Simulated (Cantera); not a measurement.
Input (Python, Cantera) and output of one run.

```python
import numpy as np
import cantera as ct

gas_names = [...]  # 123 gases of nasa_gas.yaml made of C, H, O, Si
cond_names = """
    C(gr) C6H6(L) C7H8(L) C8H18(L),n-octa H2O(s) H2O(L) Si(cr) Si(L) SiC(b) SiO2(Lqz) SiO2(hqz) SiO2(L)
""".split()


# ... load() reads the species with a 1 bar reference pressure and builds the phases ...
atoms = {
    'SiC': {'Si': 1, 'C': 1},
    'O2': {'O': 2},
    'H2': {'H': 2},
}
top_T = {'C(gr)': 4500, 'SiC(b)': 3050}  # K; cautious upper limits of use, not melting points


# ... equilibrate(T, P, feed) seeds the gas with the atoms and calls Mixture.equilibrate('TP', solver="gibbs", rtol=1e-10, max_steps=50000) ...
results = []
feed = {'SiC': 1, 'O2': 0.0055, 'H2': 1.7}  # mol
for P in [0.1, 0.75, 5.6, 42, 320, 2400, 18000, 130000, 1000000]:
    for T in [973, 1073, 1173, 1273, 1373, 1473, 1573, 1673, 1773, 1873, 1973, 2073, 2173, 2273]:
        mix = equilibrate(T, P, feed)
        results.append((T, P, feed, dict(zip(mix.species_names, mix.species_moles))))

for T, P, feed, n in results:
    print(f"{T:7g} {P:10.4g}  " + (" + ".join(c for c in cond_names if n.get(c, 0) > 1e-12) or "gas only"))
```

Result:

```
    973        0.1  SiC(b) + SiO2(hqz)
   1073        0.1  SiC(b) + SiO2(hqz)
   1173        0.1  SiC(b)
   1273        0.1  SiC(b)
   1373        0.1  SiC(b)
   1473        0.1  SiC(b)
   1573        0.1  SiC(b)
   1673        0.1  SiC(b)
   1773        0.1  C(gr) + SiC(b)
   1873        0.1  C(gr)
   1973        0.1  C(gr)
   2073        0.1  C(gr)
   2173        0.1  C(gr)
   2273        0.1  C(gr)
    973       0.75  SiC(b) + SiO2(hqz)
   1073       0.75  SiC(b) + SiO2(hqz)
   1173       0.75  SiC(b)
   1273       0.75  SiC(b)
   1373       0.75  SiC(b)
   1473       0.75  SiC(b)
   1573       0.75  SiC(b)
   1673       0.75  SiC(b)
   1773       0.75  SiC(b)
   1873       0.75  C(gr) + SiC(b)
   1973       0.75  C(gr) + SiC(b)
   2073       0.75  C(gr)
   2173       0.75  C(gr)
   2273       0.75  C(gr)
    973        5.6  C(gr) + SiC(b) + SiO2(hqz)
   1073        5.6  SiC(b) + SiO2(hqz)
   1173        5.6  SiC(b) + SiO2(hqz)
   1273        5.6  SiC(b)
   1373        5.6  SiC(b)
   1473        5.6  SiC(b)
   1573        5.6  SiC(b)
   1673        5.6  SiC(b)
   1773        5.6  SiC(b)
   1873        5.6  SiC(b)
   1973        5.6  C(gr) + SiC(b)
   2073        5.6  C(gr) + SiC(b)
   2173        5.6  C(gr)
   2273        5.6  C(gr)
    973         42  C(gr) + SiC(b) + SiO2(hqz)
   1073         42  SiC(b) + SiO2(hqz)
   1173         42  SiC(b) + SiO2(hqz)
   1273         42  SiC(b) + SiO2(hqz)
   1373         42  SiC(b)
   1473         42  SiC(b)
   1573         42  SiC(b)
   1673         42  SiC(b)
   1773         42  SiC(b)
   1873         42  SiC(b)
   1973         42  SiC(b)
   2073         42  C(gr) + SiC(b)
   2173         42  C(gr) + SiC(b)
   2273         42  C(gr) + SiC(b)
    973        320  C(gr) + SiC(b) + SiO2(hqz)
   1073        320  C(gr) + SiC(b) + SiO2(hqz)
   1173        320  SiC(b) + SiO2(hqz)
   1273        320  SiC(b) + SiO2(hqz)
   1373        320  SiC(b)
   1473        320  SiC(b)
   1573        320  SiC(b)
   1673        320  SiC(b)
   1773        320  SiC(b)
   1873        320  SiC(b)
   1973        320  SiC(b)
   2073        320  SiC(b)
   2173        320  SiC(b)
   2273        320  C(gr) + SiC(b)
    973       2400  C(gr) + SiC(b) + SiO2(hqz)
   1073       2400  C(gr) + SiC(b) + SiO2(hqz)
   1173       2400  C(gr) + SiC(b) + SiO2(hqz)
   1273       2400  SiC(b) + SiO2(hqz)
   1373       2400  SiC(b) + SiO2(hqz)
   1473       2400  SiC(b)
   1573       2400  SiC(b)
   1673       2400  SiC(b)
   1773       2400  SiC(b)
   1873       2400  SiC(b)
   1973       2400  SiC(b)
   2073       2400  SiC(b)
   2173       2400  SiC(b)
   2273       2400  SiC(b)
    973    1.8e+04  SiC(b) + SiO2(hqz)
   1073    1.8e+04  SiC(b) + SiO2(hqz)
   1173    1.8e+04  SiC(b) + SiO2(hqz)
   1273    1.8e+04  SiC(b) + SiO2(hqz)
   1373    1.8e+04  SiC(b) + SiO2(hqz)
   1473    1.8e+04  SiC(b) + SiO2(hqz)
   1573    1.8e+04  SiC(b)
   1673    1.8e+04  SiC(b)
   1773    1.8e+04  SiC(b)
   1873    1.8e+04  SiC(b)
   1973    1.8e+04  SiC(b)
   2073    1.8e+04  SiC(b)
   2173    1.8e+04  SiC(b)
   2273    1.8e+04  SiC(b)
    973    1.3e+05  SiC(b) + SiO2(hqz)
   1073    1.3e+05  SiC(b) + SiO2(hqz)
   1173    1.3e+05  SiC(b) + SiO2(hqz)
   1273    1.3e+05  SiC(b) + SiO2(hqz)
   1373    1.3e+05  SiC(b) + SiO2(hqz)
   1473    1.3e+05  SiC(b) + SiO2(hqz)
   1573    1.3e+05  SiC(b) + SiO2(hqz)
   1673    1.3e+05  SiC(b) + SiO2(hqz)
   1773    1.3e+05  SiC(b)
   1873    1.3e+05  SiC(b)
   1973    1.3e+05  SiC(b)
   2073    1.3e+05  SiC(b)
   2173    1.3e+05  SiC(b)
   2273    1.3e+05  SiC(b)
    973      1e+06  SiC(b) + SiO2(hqz)
   1073      1e+06  SiC(b) + SiO2(hqz)
   1173      1e+06  SiC(b) + SiO2(hqz)
   1273      1e+06  SiC(b) + SiO2(hqz)
   1373      1e+06  SiC(b) + SiO2(hqz)
   1473      1e+06  SiC(b) + SiO2(hqz)
   1573      1e+06  SiC(b) + SiO2(hqz)
   1673      1e+06  SiC(b) + SiO2(hqz)
   1773      1e+06  SiC(b) + SiO2(L)
   1873      1e+06  SiC(b)
   1973      1e+06  SiC(b)
   2073      1e+06  SiC(b)
   2173      1e+06  SiC(b)
   2273      1e+06  Si(L) + SiC(b)
```

Equilibrium computed with Cantera from the NASA thermochemical tables; the gas is ideal and each condensed phase is pure. Mutual solubility and eutectic melting of coexisting phases are not modelled. The tables hold silica as quartz up to 1696 K and as liquid above; real silica turns to tridymite and cristobalite and melts near 1996 K.
